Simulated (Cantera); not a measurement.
Input: 1 mol CHF₃, 0.085 mol F₂, held at 675 K and 0.670 bar.

Method: chemical equilibrium by Gibbs-energy minimisation in Cantera with the NASA 1993 tables (ideal gas, pure condensed phases). Candidate condensed phases: C, C₆H₆, C₇H₈, C₈H₁₈; 95 gas species. Condensed phases not in the tables: fluorocarbon polymer. Gases not in the tables: C₂F₆ and larger saturated fluorocarbons. The numbers say what is thermodynamically allowed, not how fast it happens.

Base state: HF 0.648, CF₄ 0.352, H₂F₂ 6.14e-5 (mole fractions); condensed: C(graphite).

What changes in the equilibrium state with this change: CHF₃ replaced by CH₃Cl?


```
species            before    after
----------------  -------  -------
HCl                     0    0.571
CH₄                 <1e-9    0.191
H₂                  <1e-9    0.140
HF                  0.648   0.0971
CF₄                 0.352    <1e-9
H₂F₂              6.14e-5  1.38e-6
C(graphite), mol    0.458    0.665
```
